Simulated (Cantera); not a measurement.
## Stirred combustor or abatement burner

A perfectly stirred reactor is fed with 10.1 % C₂H₄, 18.9 % O₂, 71.0 % N₂, equivalence ratio 1.6, at 1.00 bar; it is adiabatic with a 300 K inlet, and is followed from long to short residence time, starting on the burning branch (τ in s: 0.072, 0.037, 0.019, 0.01, 0.0052, 0.0027, 0.0014, 0.00071, 0.00037, 0.00019, 9.9e-05, 5.1e-05).

Cantera simulation using GRI-Mech 3.0 (53 species, 325 reactions); the numbers are that mechanism's predictions, not measurements. GRI-Mech 3.0 was tuned for natural gas; its chemistry of ethylene as a main component is partial and can be far from experiment.

| τ (s) | T (K) | x C₂H₄ | x O₂ | x OH | x CH₂CO | x C₂H | x H |
|---|---|---|---|---|---|---|---|
| 0.072 | 2122 | 4.17e-6 | 6.63e-5 | 0.000597 | 1.39e-6 | 1.98e-7 | 0.00283 |
| 0.037 | 2116 | 6.65e-6 | 0.000104 | 0.000736 | 1.92e-6 | 3.17e-7 | 0.00352 |
| 0.019 | 2109 | 1.07e-5 | 0.000163 | 0.000901 | 2.65e-6 | 5.05e-7 | 0.00434 |
| 0.010 | 2102 | 1.71e-5 | 0.000255 | 0.00107 | 3.68e-6 | 7.95e-7 | 0.00521 |
| 0.0052 | 2093 | 2.85e-5 | 0.000405 | 0.00125 | 5.34e-6 | 1.28e-6 | 0.00612 |
| 0.0027 | 2084 | 4.90e-5 | 0.000659 | 0.00142 | 8.18e-6 | 2.09e-6 | 0.00695 |
| 0.0014 | 2073 | 8.73e-5 | 0.00110 | 0.00157 | 1.32e-5 | 3.44e-6 | 0.00763 |
| 0.00071 | 2059 | 0.000164 | 0.00192 | 0.00171 | 2.28e-5 | 5.64e-6 | 0.00817 |
| 0.00037 | 2038 | 0.000311 | 0.00335 | 0.00184 | 4.01e-5 | 8.63e-6 | 0.00852 |
| 0.00019 | 2002 | 0.000630 | 0.00615 | 0.00193 | 7.76e-5 | 1.22e-5 | 0.00864 |
| 9.9e-5 | 1931 | 0.00143 | 0.0121 | 0.00188 | 0.000181 | 1.43e-5 | 0.00814 |
| 5.1e-5 | 300 | 0.101 | 0.189 | <1e-12 | <1e-12 | <1e-12 | <1e-12 |
x: mole fraction; the columns are a selection and need not sum to one.
